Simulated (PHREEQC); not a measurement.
PHREEQC input (ion-association model, phreeqc.dat):

```
SOLUTION 1
  temp 20
  units mmol/kgw
  pH 2.37
  pe 10.8
  Na 31.8
  K 3.72
  Ca 4.7
  Mg 10.2
  Cl 4.58
  S(6) 35.2
  Br 0.0991
  Li 0.14
  Sr 0.458
  Zn 0.0707
END
```

Output (species under 1e-12 mol/kgw left out):

```
Initial solution 1.

-----------------------------Solution composition------------------------------

	Elements           Molality       Moles

	Br                9.910e-05   9.910e-05
	Ca                4.700e-03   4.700e-03
	Cl                4.580e-03   4.580e-03
	K                 3.720e-03   3.720e-03
	Li                1.400e-04   1.400e-04
	Mg                1.020e-02   1.020e-02
	Na                3.180e-02   3.180e-02
	S(6)              3.520e-02   3.520e-02
	Sr                4.580e-04   4.580e-04
	Zn                7.070e-05   7.070e-05

----------------------------Description of solution----------------------------

                                       pH  =   2.370
                                       pe  =  10.800
    Specific Conductance (µS/cm,  20°C)  = 6079
                        Density (g/cm³)  =   1.00264
                               Volume (L)  =   1.00228
                        Activity of water  =   0.999
                 Ionic strength (mol/kgw)  =   8.881e-02
                       Mass of water (kg)  =   1.000e+00
                 Total alkalinity (eq/kg)  =  -9.425e-03
                       Temperature (°C)  =  20.00
                  Electrical balance (eq)  =   8.635e-04
 Percent error, 100*(Cat-|An|)/(Cat+|An|)  =   0.76
                               Iterations  =   7
                                  Total H  = 1.110219e+02
                                  Total O  = 5.564702e+01

----------------------------Distribution of species----------------------------

                                               Log       Log       Log    mole V
   Species          Molality    Activity  Molality  Activity     Gamma  cm³/mol

   H+              5.131e-03   4.266e-03    -2.290    -2.370    -0.080      0.00
   OH-             2.075e-12   1.602e-12   -11.683   -11.795    -0.112     -3.99
   H2O             5.551e+01   9.985e-01     1.744    -0.001     0.000     18.05
Br            9.910e-05
   Br-             9.910e-05   7.577e-05    -4.004    -4.120    -0.117     24.54
   ZnBr+           3.622e-10   2.860e-10    -9.441    -9.544    -0.103     (0)
Ca            4.700e-03
   Ca+2            2.878e-03   1.171e-03    -2.541    -2.931    -0.390    -17.56
   CaSO4           1.762e-03   1.798e-03    -2.754    -2.745     0.009      7.30
   CaHSO4+         5.963e-05   4.708e-05    -4.225    -4.327    -0.103     (0)
Cl            4.580e-03
   Cl-             4.580e-03   3.557e-03    -2.339    -2.449    -0.110     18.15
   ZnCl+           1.409e-07   1.098e-07    -6.851    -6.959    -0.108    -19.31
   ZnCl2           3.925e-10   4.006e-10    -9.406    -9.397     0.009    112.53
   ZnCl3-          1.991e-12   1.551e-12   -11.701   -11.809    -0.108     16.02
K             3.720e-03
   K+              3.523e-03   2.728e-03    -2.453    -2.564    -0.111      9.05
   KSO4-           1.975e-04   1.573e-04    -3.704    -3.803    -0.099     34.20
Li            1.400e-04
   Li+             1.347e-04   1.082e-04    -3.871    -3.966    -0.095     -1.03
   LiSO4-          5.348e-06   4.236e-06    -5.272    -5.373    -0.101     (0)
Mg            1.020e-02
   Mg+2            5.785e-03   2.443e-03    -2.238    -2.612    -0.374    -21.01
   MgSO4           4.415e-03   4.506e-03    -2.355    -2.346     0.009      5.63
   MgOH+           1.622e-12   1.312e-12   -11.790   -11.882    -0.092     (0)
Na            3.180e-02
   Na+             3.048e-02   2.418e-02    -1.516    -1.616    -0.100     -1.39
   NaSO4-          1.321e-03   1.053e-03    -2.879    -2.978    -0.099     16.23
S(6)          3.520e-02
   SO4-2           2.298e-02   8.970e-03    -1.639    -2.047    -0.409     14.76
   MgSO4           4.415e-03   4.506e-03    -2.355    -2.346     0.009      5.63
   HSO4-           4.234e-03   3.343e-03    -2.373    -2.476    -0.103     40.14
   CaSO4           1.762e-03   1.798e-03    -2.754    -2.745     0.009      7.30
   NaSO4-          1.321e-03   1.053e-03    -2.879    -2.978    -0.099     16.23
   KSO4-           1.975e-04   1.573e-04    -3.704    -3.803    -0.099     34.20
   SrSO4           1.823e-04   1.861e-04    -3.739    -3.730     0.009     24.04
   CaHSO4+         5.963e-05   4.708e-05    -4.225    -4.327    -0.103     (0)
   ZnSO4           2.843e-05   2.901e-05    -4.546    -4.537     0.009     22.58
   Zn(SO4)2-2      5.662e-06   2.200e-06    -5.247    -5.658    -0.411    -15.94
   LiSO4-          5.348e-06   4.236e-06    -5.272    -5.373    -0.101     (0)
Sr            4.580e-04
   Sr+2            2.757e-04   1.130e-04    -3.560    -3.947    -0.388    -17.07
   SrSO4           1.823e-04   1.861e-04    -3.739    -3.730     0.009     24.04
Zn            7.070e-05
   Zn+2            3.647e-05   1.435e-05    -4.438    -4.843    -0.405    -24.40
   ZnSO4           2.843e-05   2.901e-05    -4.546    -4.537     0.009     22.58
   Zn(SO4)2-2      5.662e-06   2.200e-06    -5.247    -5.658    -0.411    -15.94
   ZnCl+           1.409e-07   1.098e-07    -6.851    -6.959    -0.108    -19.31
   ZnCl2           3.925e-10   4.006e-10    -9.406    -9.397     0.009    112.53
   ZnBr+           3.622e-10   2.860e-10    -9.441    -9.544    -0.103     (0)
   ZnOH+           3.172e-12   2.504e-12   -11.499   -11.601    -0.103     (0)
   ZnCl3-          1.991e-12   1.551e-12   -11.701   -11.809    -0.108     16.02

------------------------------Saturation indices-------------------------------

  Phase               SI** log IAP   log K(293 K,   1 atm)

  Celestite         0.64     -5.99   -6.63  SrSO4
  Gypsum           -0.40     -4.98   -4.58  CaSO4:2H2O
  H2(g)           -26.38    -29.47   -3.09  H2
  H2O(g)           -1.63     -0.00    1.63  H2O
  Halite           -5.63     -4.07    1.57  NaCl
  O2(g)           -32.23    -35.09   -2.85  O2
  Sylvite          -5.89     -5.01    0.87  KCl
  Zn(OH)2(e)      -11.60     -0.10   11.50  Zn(OH)2

**For a gas, SI = log10(fugacity). Fugacity = pressure * phi / 1 atm.
  For ideal gases, phi = 1.
```

No solid was allowed to form. Saturation is exceeded, for instance for Celestite; the values hold only as long as no solid forms. Complexes and solids missing from the database can't appear. Rows of some solids may be left out of the saturation table.
